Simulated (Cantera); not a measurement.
Cantera run:

```python
import numpy as np
import cantera as ct

gas_names = """
    C CCL CCL2 CCL3 CCL4 C2 C2CL2 C2CL4 C2CL6 C3 C4 C5 CL CL2
""".split()
cond_names = """
    C(gr)
""".split()


# ... load() reads the species with a 1 bar reference pressure and builds the phases ...
atoms = {
    'CCl4': {'C': 1, 'CL': 4},
}
top_T = {'C(gr)': 4500}  # K; cautious upper limits of use, not melting points


# ... equilibrate(T, P, feed) seeds the gas with the atoms and calls Mixture.equilibrate('TP', solver="vcs", rtol=1e-11, max_steps=5000) ...
results = []
feed = {'CCl4': 1}  # mol
T = 1348  # K
for P in [1, 3.6, 13, 46, 170, 600, 2200, 7700, 28000, 100000]:
    mix = equilibrate(T, P, feed)
    results.append((T, P, feed, dict(zip(mix.species_names, mix.species_moles))))

top = {s: max(r[3][s] / sum(r[3][g] for g in gas_names) for r in results) for s in gas_names}
cols = sorted((s for s in top if top[s] > 1e-05), key=lambda s: -top[s])[:8]
seen = [c for c in cond_names if any(r[3].get(c, 0) > 1e-12 for r in results)]
print("log10 of partial pressures in bar; condensed amounts in mol")
print(f"{'P/Pa':>10s}" + "".join(f"{s[:9]:>10s}" for s in cols + seen))
for T, P, feed, n in results:
    ng = sum(n[g] for g in gas_names)
    print(f"{P:10.4g}" + "".join(f"{np.log10(max(n[s] / ng * P / 1e5, 1e-99)):10.3f}" for s in cols)
          + "".join(f"{n.get(c, 0):10.4g}" for c in seen))
```

Output:

```
log10 of partial pressures in bar; condensed amounts in mol
      P/Pa       CL2        CL      CCL4     C(gr)
         1    -6.570    -5.012   -16.493         1
       3.6    -5.511    -4.483   -14.375         1
        13    -4.537    -3.996   -12.428         1
        46    -3.706    -3.580   -10.765         1
       170    -2.965    -3.210    -9.284         1
       600    -2.327    -2.890    -8.007         1
      2200    -1.712    -2.583    -6.778         1
      7700    -1.143    -2.298    -5.639    0.9999
   2.8e+04    -0.568    -2.011    -4.490    0.9997
     1e+05    -0.008    -1.731    -3.370    0.9991
```

These are equilibrium values from Cantera (NASA tables, ideal gas, pure condensed phases), not measurements of a reactor. Gases not in the tables: chlorinated aromatics.
